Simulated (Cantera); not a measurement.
Mixture: 4.17 % C₂H₄, 16.2 % O₂, 79.6 % N₂, at 29.6 atm, adiabatic and at constant volume. Ignition delay is the time to a rise of 400 K.

Cantera simulation using GRI-Mech 3.0 (53 species, 325 reactions); the numbers are that mechanism's predictions, not measurements. GRI-Mech 3.0 was tuned for natural gas; its chemistry of ethylene as a main component is partial and can be far from experiment. The pressure lies above the range GRI-Mech 3.0 was tuned for (to about 10 atm).

Predict: delay at 1000 K; delay at 1050 K; delay at 1100 K; delay at 1150 K; delay at 1200 K; delay at 1250 K; delay at 1300 K; apparent activation energy between 1200 and 1300 K.


* **delay at 1000 K**: 30.7 ms
* **delay at 1050 K**: 17.5 ms
* **delay at 1100 K**: 8.06 ms
* **delay at 1150 K**: 3.27 ms
* **delay at 1200 K**: 1.22 ms
* **delay at 1250 K**: 0.440 ms
* **delay at 1300 K**: 0.161 ms
* **apparent activation energy between 1200 and 1300 K**: 260 kJ/mol
